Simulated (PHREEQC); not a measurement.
**Spent oxide etchant: speciation**

Solution (10 °C): 0.015 mol/kgw NH4HF2, 0.037 mol/kgw H2SiF6, 0.045 mol/kgw H3BO3 and 0.019 mol/kgw HCl. Closed to the air; pH follows from the charge balance.

Model: ion-association model, phreeqc.dat, run in PHREEQC.

Q: Give the saturation index SI = log(IAP/K) of Chalcedony (SiO2), SiO2(a) (SiO2), Quartz (SiO2), before anything precipitates. Which could form?

A: Chalcedony +1.53; SiO2(a) +0.64; Quartz +2.01. Supersaturated: Chalcedony, SiO2(a), Quartz. (pH 1.17.)

Constants without temperature data keep their 25 °C values here. SiF6-2 is the database's only silicon fluoride. Real BF4- forms and hydrolyses slowly; the run takes it at equilibrium.
